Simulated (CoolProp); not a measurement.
A single-stage vapour-compression cycle with acetone: evaporating at 307.15 K (dew point), condensing at 371.15 K (bubble point), superheat 5 K, subcooling 2 K, compressor efficiency 0.8, no pressure losses. Each further row changes one setting.

The numbers come from the reference Helmholtz-energy equation of state, Lemmon 2006 in CoolProp. It is a short technical equation, of lower accuracy than the large ones.

```tsv
case	cooling COP	pressure ratio	discharge temperature (K)	refrigerating effect (kJ/kg)	volumetric capacity (kJ/m³)
as stated	[?]	7.91	403.5	392	404
evaporating temperature 312.15 K	3.58	6.49	400.3	398	[?]
condensing temperature 366.15 K	[?]	[?]	397.4	404	416
subcooling 7 K	3.29	7.91	403.5	404	416
superheat 15 K	3.20	7.91	[?]	406	404
compressor efficiency 0.7	2.79	7.91	[?]	392	404
```

Task: Fill in the missing entries.

Result: 
- as stated, cooling COP: 3.19
- evaporating temperature 312.15 K, volumetric capacity (kJ/m³): 493
- condensing temperature 366.15 K, cooling COP: 3.53
- condensing temperature 366.15 K, pressure ratio: 6.93
- superheat 15 K, discharge temperature (K): 414.1
- compressor efficiency 0.7, discharge temperature (K): 413.4
